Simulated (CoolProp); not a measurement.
A single-stage vapour-compression cycle with the fluid: evaporating at 202.15 K (dew point), condensing at 249.15 K (bubble point), superheat 8 K, subcooling 8 K, compressor efficiency 0.75, no pressure losses. The same conditions are run with several fluids, on thermodynamics alone (safety and materials aside).

The numbers come from the reference Helmholtz-energy equation of state of each fluid (R1234yf: Lemmon 2022; chlorine: Thol 2021; R115: Lemmon 2016; R22: Kamei 1995; carbonyl sulfide: Lemmon 2006; R13: Platzer 1990) in CoolProp. The equations of Platzer and Polt are older, rougher fits.

```csv
fluid,cooling COP,pressure ratio,discharge temperature (K),refrigerating effect (kJ/kg),volumetric capacity (kJ/m³)
R1234yf,2.83,12.3,285.1,161,110
chlorine,2.56,11.0,433.7,274,157
R115,2.79,10.2,272.9,106,177
R22,2.74,10.9,…,214,205
carbonyl sulfide,2.69,…,366.5,281,…
R13,2.66,5.92,…,111,1200
```

### Question
What belongs in the gaps?

### Answer

- R22, discharge temperature (K): 338.2
- carbonyl sulfide, pressure ratio: 8.59
- carbonyl sulfide, volumetric capacity (kJ/m³): 337
- R13, discharge temperature (K): 291.8
